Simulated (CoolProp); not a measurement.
A simple Rankine cycle with diethyl ether: condensing at 319.15 K, boiler at 0.838 MPa, turbine inlet 399.3 K, turbine efficiency 0.85, pump efficiency 0.8, no recuperator. Each further row changes one setting.

Computed with CoolProp (reference Helmholtz-energy equation of state, Thol 2014).

```csv
case,thermal efficiency (%),net work (kJ/kg),heat in (kJ/kg),turbine exit temperature (K),volume ratio over the turbine
as stated,11.6,55.0,476,358.8,5.74
turbine inlet 419.3 K,11.4,59.2,520,379.7,5.62
condensing temperature 311.15 K,12.9,63.7,495,353.4,7.45
boiler pressure 0.587 MPa,9.4,45.7,485,368.7,3.90
turbine efficiency 0.75,10.2,48.4,476,362.3,5.80
```
